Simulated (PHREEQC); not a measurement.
Phosphoric acid bath: speciation

Make-up at 56 °C: 5.2 mmol/kgw H3PO4, 7.7 mmol/kgw H2SO4 and 0.15 mmol/kgw H4SiO4. Closed to the air; pH follows from the charge balance.

The numbers come from PHREEQC with the ion-association model, wateq4f.dat.

Question: Give the saturation index SI = log(IAP/K) of Chalcedony (SiO2), Quartz (SiO2), SiO2(a) (SiO2), before anything precipitates. Which could form?

Answer: Chalcedony -0.60; Quartz -0.26; SiO2(a) -1.34. All of them are undersaturated. (pH 1.95.)

H3PO4, which wateq4f.dat lacks, is added to it with the constant of phreeqc.dat. Constants without temperature data keep their 25 °C values here.

A positive SI says that a solid can form, not how fast.
